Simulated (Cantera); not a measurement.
Cantera with NASA thermochemical tables; ideal gases at 1 bar, condensed phases pure. Values are per mole of reaction as written; species without (g) are pure solids or liquids, kept so even where they would boil at 1 bar. NbO: taken at fixed stoichiometry.

Q: Between 300 and 698 K, where is each reaction favourable under standard conditions?
- 2 Nb₂O₅ + 6 H(g) → 3 H₂O₂(g) + 4 NbO
- 6 OH(g) + 2 NbO → 3 H₂O(g) + Nb₂O₅
- NbO + 2 OH(g) → NbO₂(g) + H₂O(g)

A: 
- 2 Nb₂O₅ + 6 H(g) → 3 H₂O₂(g) + 4 NbO: ΔG° is 426 kJ at 300 K and 475 kJ at 698 K; it stays positive (K < 1). ΔH° is 364 kJ and ΔS° -159 J/K at 698 K.
- 6 OH(g) + 2 NbO → 3 H₂O(g) + Nb₂O₅: ΔG° is -1875 kJ at 300 K and -1676 kJ at 698 K; it stays negative (K > 1). ΔH° is -2026 kJ and ΔS° -501 J/K at 698 K.
- NbO + 2 OH(g) → NbO₂(g) + H₂O(g): ΔG° is -115 kJ at 300 K and -130 kJ at 698 K; it stays negative (K > 1). ΔH° is -109 kJ and ΔS° 31 J/K at 698 K.
